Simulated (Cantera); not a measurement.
Predominance diagram of Mg at 950 K against the partial pressures of O2 and F2 (log10, bar). Source: NASA polynomial tables (part measured, part estimated), evaluated in Cantera. Candidates: Mg(l), MgF2(s), MgO(s). Only these pure phases compete in this equilibrium. Not in the tables: oxide halides.

Task: Which phase is stable at these pairs, and which metal-bearing vapour leads over it? (-12.1, -14); (-15.8, -11.5); (-10.9, -6.5); (-6.1, -9); (-15.8, -24); (-15.8, -1.5); (-3.6, -29)

Result: 
```csv
log p(O2),log p(F2),phase,chief vapour,log p (bar)
-12.1,-14,MgF2(s),MgF2,-11.9
-15.8,-11.5,MgF2(s),MgF2,-11.9
-10.9,-6.5,MgF2(s),MgF2,-11.9
-6.1,-9,MgF2(s),MgF2,-11.9
-15.8,-24,MgF2(s),MgF2,-11.9
-15.8,-1.5,MgF2(s),MgF2,-11.9
-3.6,-29,MgO(s),MgF2,-13.8
```
